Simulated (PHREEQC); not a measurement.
Part of a PHREEQC output (ion-association model, wateq4f.dat) (species under 1e-09 mol/kgw left out):

```
Initial solution 1.

-----------------------------Solution composition------------------------------

	Elements           Molality       Moles

	Cu(2)             2.600e-03   2.600e-03
	N(5)              4.000e-02   4.000e-02
	S(6)              2.600e-03   2.600e-03

----------------------------Description of solution----------------------------

                                       pH  =   1.483      Charge balance
                                       pe  =   4.000
                        Activity of water  =   0.999
                 Ionic strength (mol/kgw)  =   4.676e-02
                       Mass of water (kg)  =   1.000e+00
                 Total alkalinity (eq/kg)  =  -4.000e-02
                       Temperature (°C)  =  25.00
                  Electrical balance (eq)  =  -6.505e-19
 Percent error, 100*(Cat-|An|)/(Cat+|An|)  =  -0.00
                               Iterations  =   9
                                  Total H  = 1.110524e+02
                                  Total O  = 5.563662e+01

----------------------------Distribution of species----------------------------

                                               Log       Log       Log    mole V
   Species          Molality    Activity  Molality  Activity     Gamma  cm³/mol

   H+              3.839e-02   3.288e-02    -1.416    -1.483    -0.067      0.00
   H2O             5.551e+01   9.986e-01     1.744    -0.001     0.000     18.07
Cu(2)         2.600e-03
   Cu+2            2.497e-03   1.225e-03    -2.603    -2.912    -0.309     (0)
   CuSO4           1.030e-04   1.041e-04    -3.987    -3.983     0.005     (0)
N(5)          4.000e-02
   NO3-            4.000e-02   3.244e-02    -1.398    -1.489    -0.091     (0)
S(6)          2.600e-03
   HSO4-           1.613e-03   1.330e-03    -2.792    -2.876    -0.084     (0)
   SO4-2           8.845e-04   4.162e-04    -3.053    -3.381    -0.327     (0)
   CuSO4           1.030e-04   1.041e-04    -3.987    -3.983     0.005     (0)

------------------------------Saturation indices-------------------------------

  Phase               SI** log IAP   log K(298 K,   1 atm)

  Antlerite       -14.48     -6.19    8.29  Cu3(OH)4SO4
  Brochantite     -21.47     -6.13   15.34  Cu4(OH)6SO4
  Chalcanthite     -3.66     -6.30   -2.64  CuSO4:5H2O
  Cu(OH)2          -8.59      0.05    8.64  Cu(OH)2
  Cu2(OH)3NO3     -12.11     -2.87    9.24  Cu2(OH)3NO3
  CuOCuSO4        -17.77     -6.24   11.53  CuO:CuSO4
  CuSO4            -9.30     -6.29    3.01  CuSO4
  H2(g)           -10.97    -14.12   -3.15  H2
  H2O(g)           -1.51     -0.00    1.51  H2O
  Langite         -22.92     -6.13   16.79  Cu4(OH)6SO4:H2O
  O2(g)           -61.26    -64.15   -2.89  O2
  Tenorite         -7.57      0.05    7.62  CuO

**For a gas, SI = log10(fugacity). Fugacity = pressure * phi / 1 atm.
  For ideal gases, phi = 1.
```

**Question.** What share of the Cu does its main species hold, and what mean charge does dissolved Cu carry?

**Answer.** Cu+2 holds 96 % of the Cu; over all its species the charge per Cu is 1.92.

Precipitation was switched off in this run. Rows of some solids may be left out of the saturation table. The pe isn't typed and stays at its default of 4, so the indices of metals, sulfur and redox gases mean little.
